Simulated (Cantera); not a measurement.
A closed system holds: 1 mol CH3OH, 0.12 mol NH3, 25 mol H2, at 2875 K and 1200 Pa.

Cantera equilibrium calculation (NASA polynomials, part measured and part estimated; ideal gas, pure solids and liquids). Candidate condensed phases: C, C6H6, C7H8, C8H18, H2O; 136 gas species. Kinetics and transport are ignored.

Base state: H 0.595, H2 0.379, CO 0.0249, N2 0.00149 (mole fractions); condensed: gas only.

What changes in the equilibrium state with this change: CH3OH replaced by CH4?


```csv
species,before,after
H,0.595,0.600
H2,0.379,0.386
C2H2 (acetylene),6.16e-9,0.00685
CO,0.0249,0
C3,<1e-9,0.00174
C2H,1.38e-9,0.00152
C2,<1e-9,0.000267
C4H2,<1e-9,5.06e-5
C2H2 (vinylidene),<1e-9,1.60e-5
```
